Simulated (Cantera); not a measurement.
Reactions in the system H-K-O

Cantera with NASA thermochemical tables; ideal gases at 1 bar, condensed phases pure. Values are per mole of reaction as written; species without (g) are pure solids or liquids, kept so even where they would boil at 1 bar.

3 H2O(g) + O3(g) + 6 K = 6 KOH

| T (K) | ΔH° (kJ) | ΔS° (J/K) | ΔG° (kJ) | log10 K | condensed phases |
|---|---|---|---|---|---|
| 423 | -1968.5 | -733.4 | -1658.2 | 204.77 | K(l), KOH(s) |
| 573 | -1910.5 | -619.7 | -1555.5 | 141.79 | K(l), KOH(s) |
| 723 | -1838.3 | -511.8 | -1468.2 | 106.08 | K(l), KOH(l) |
| 873 | -1815.9 | -483.6 | -1393.7 | 83.39 | K(l), KOH(l) |
| 1023 | -1795.0 | -461.5 | -1322.9 | 67.54 | K(l), KOH(l) |
| 1173 | -1776.2 | -444.4 | -1255.0 | 55.88 | K(l), KOH(l) |
| 1323 | -1760.1 | -431.4 | -1189.3 | 46.96 | K(l), KOH(l) |

2 KOH(g) = O2(g) + 2 K + 2 H(g)

```
T (K)  ΔH° (kJ)  ΔS° (J/K)  ΔG° (kJ)  log10 K
-----  --------  ---------  --------  -------
423       910.2      117.0     860.7  -106.28
573       914.8      126.2     842.4   -76.79
723       919.0      132.8     823.0   -59.46
873       923.1      138.0     802.7   -48.02
1023      927.3      142.5     781.6   -39.91
1173      931.8      146.5     759.9   -33.84
1323      936.6      150.4     737.7   -29.12
```
